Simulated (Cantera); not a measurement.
**Gas activation for diamond growth**

A perfectly stirred reactor is fed with 2.53 % CH4, 97.3 % H2, 0.175 % O2, equivalence ratio 310, at 32.3 Torr; it is held at 2700 K, and followed from long to short residence time.

Cantera simulation using GRI-Mech 3.0 (53 species, 325 reactions); the numbers are that mechanism's predictions, not measurements. GRI-Mech 3.0 stops at C3 and has no aromatics, soot or wall deposition, so with more carbon than oxygen in the feed, carbon stays in small species such as C2H2 where larger ones or solid carbon would form. Radical loss at walls, strong at low pressure, is not modelled.

```csv
τ (s),x CH4,x H2,x O2,x H2O2,x CH2CO,x C2H2,x C2H
9.0,2.08e-6,0.750,6.58e-10,<1e-12,5.99e-11,0.00901,0.000303
3.1,2.42e-6,0.751,1.93e-9,<1e-12,1.20e-10,0.00902,0.000300
1.1,3.29e-6,0.756,5.55e-9,<1e-12,2.93e-10,0.00904,0.000293
0.37,5.89e-6,0.769,1.76e-8,<1e-12,9.08e-10,0.00911,0.000274
0.13,1.50e-5,0.800,5.95e-8,<1e-12,3.44e-9,0.00930,0.000230
0.044,6.62e-5,0.856,2.59e-7,1.26e-12,1.99e-8,0.00962,0.000155
0.015,0.000314,0.903,1.22e-6,1.06e-11,1.07e-7,0.00986,9.57e-5
0.0052,0.00103,0.926,5.04e-6,6.67e-11,2.97e-7,0.00986,6.58e-5
```
x: mole fraction; the columns are a selection and need not sum to one.
